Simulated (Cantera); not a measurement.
Cantera run, input and output.

```python
import numpy as np
import cantera as ct

gas = ct.Solution("gri30.yaml")
gas.TPX = 1575, 101325, {'C2H4': 1, 'O2': 3.45, 'N2': 30.3}
reactor = ct.IdealGasConstPressureReactor(gas, energy="on", clone=False)
net = ct.ReactorNet([reactor])
net.rtol, net.atol = 1e-08, 1e-16
show = ['C2H4', 'O2', 'CH3', 'H', 'CH4', 'NO', 'CO2']
times = np.geomspace(1e-06, 10, 10)

steps = ct.SolutionArray(gas, extra=["t"])
rows = []
print(f"{'t/s':>10s}{'T/K':>9s}{'P/Pa':>11s}" + "".join(f"{s:>11s}" for s in show))
for t in times:
    while net.time < t:
        t_next = net.step()
        steps.append(gas.state, t=t_next)
    rows.append([np.interp(t, steps.t, y) for y in (steps.T, steps.P, *steps(*show).X.T)])
    print(f"{t:10.3e}{rows[-1][0]:9.1f}{rows[-1][1]:11.4g}" + "".join(f"{x:11.3e}" for x in rows[-1][2:]))
rate = np.gradient(steps.T, steps.t)
print("integrator steps:", len(steps.t))
if steps.T.max() > steps.T[0] + 200:
    print(f"time of steepest temperature rise: {steps.t[rate.argmax()]:.4e} s")
gas.TPX = 1575, 101325, {'C2H4': 1, 'O2': 3.45, 'N2': 30.3}
gas.equilibrate("HP")
print(f"equilibrium (HP): T = {gas.T:.1f} K  " + "  ".join(f"{s} {gas[s].X[0]:.3e}" for s in show))
```

Result:

```
       t/s      T/K       P/Pa       C2H4         O2        CH3          H        CH4         NO        CO2
 1.000e-06   1575.0  1.013e+05  2.878e-02  9.928e-02  7.275e-10  2.890e-09  1.401e-12  1.312e-17  4.000e-14
 5.995e-06   1575.0  1.013e+05  2.877e-02  9.928e-02  6.422e-08  4.899e-08  6.766e-10  1.573e-15  2.051e-11
 3.594e-05   1655.3  1.013e+05  1.623e-02  8.507e-02  8.752e-04  1.264e-03  2.288e-04  5.705e-08  6.265e-04
 2.154e-04   2175.5  1.013e+05  1.463e-25  2.394e-02  6.126e-16  8.915e-03  3.913e-17  7.792e-05  3.130e-02
 1.292e-03   2387.5  1.013e+05  8.328e-27  1.892e-02  6.816e-17  1.890e-03  6.079e-18  4.707e-04  4.231e-02
 7.743e-03   2445.4  1.013e+05  2.474e-27  1.619e-02  3.527e-17  8.546e-04  4.278e-18  2.004e-03  4.694e-02
 4.642e-02   2438.9  1.013e+05  2.651e-27  1.473e-02  3.642e-17  8.330e-04  4.586e-18  5.231e-03  4.687e-02
 2.783e-01   2438.0  1.013e+05  2.679e-27  1.453e-02  3.660e-17  8.303e-04  4.633e-18  5.676e-03  4.685e-02
 1.668e+00   2438.0  1.013e+05  2.679e-27  1.453e-02  3.660e-17  8.303e-04  4.633e-18  5.676e-03  4.685e-02
 1.000e+01   2438.0  1.013e+05  2.679e-27  1.453e-02  3.660e-17  8.303e-04  4.633e-18  5.676e-03  4.685e-02
integrator steps: 1687
time of steepest temperature rise: 4.4193e-05 s
equilibrium (HP): T = 2438.0 K  C2H4 3.073e-27  O2 1.453e-02  CH3 5.083e-17  H 8.303e-04  CH4 6.434e-18  NO 5.676e-03  CO2 4.685e-02
```

Cantera simulation using GRI-Mech 3.0 (53 species, 325 reactions); the numbers are that mechanism's predictions, not measurements. GRI-Mech 3.0 was tuned for natural gas; its chemistry of ethylene as a main component is partial and can be far from experiment.
